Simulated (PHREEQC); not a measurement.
Model water analysis in mg/L, 10 °C, pH 8, pe 10.5: Na 134; K 0.845; Ca 29.1; Mg 17.3; Cl 55.1; S(6) as SO4 152; Alkalinity as HCO3 232; Br 2.26; Si as SiO2 2.86; Cd 0.161; Ba 0.36; Li 0.046.

Valence states are taken as typed.

The numbers come from PHREEQC with the ion-association model, wateq4f.dat.

Precipitation was switched off in this run.

Q: What charge-balance error does the model give?

A: charge-balance error 1.1 %.

Q: In which forms is Ba present?

A: Ba+2 75 %, BaSO4 24 %, BaHCO3+ 1.1 % of the Ba.

The solution is supersaturated, for example in Barite, Otavite, so a real one may precipitate; this is no full list. Species that the database lacks are ignored. Away from 25 °C the constants follow the database's enthalpies or fits; those with neither stay at their 25 °C values.
